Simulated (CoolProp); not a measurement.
A single-stage vapour-compression cycle with the fluid: evaporating at 247.15 K (dew point), condensing at 285.15 K (bubble point), superheat 0 K, subcooling 8 K, compressor efficiency 0.6, no pressure losses. The same conditions are run with several fluids, on thermodynamics alone (safety and materials aside).

Model: reference Helmholtz-energy equation of state of each fluid (carbonyl sulfide: Lemmon 2006; R236FA: Pan 2012; n-butane: Bücker 2006; cis-2-butene: Lemmon 2005; CHF3 (R23): Penoncello 2003; R404A: Lemmon 2003), in CoolProp. Blends and air are pseudo-pure fits.

| fluid | cooling COP | pressure ratio | discharge temperature (K) | refrigerating effect (kJ/kg) | volumetric capacity (kJ/m³) |
|---|---|---|---|---|---|
| carbonyl sulfide | 3.50 | 3.33 | 356.5 | 254 | 2170 |
| R236FA | 3.52 | 5.34 | 299.7 | 136 | 331 |
| n-butane | 3.60 | 4.65 | 308.3 | 339 | 335 |
| cis-2-butene | 3.63 | 4.95 | 324.0 | 378 | 292 |
| CHF3 (R23) | 2.98 | 2.96 | 323.0 | 134 | 6620 |
| R404A | 3.36 | 3.68 | 308.0 | 146 | 1800 |
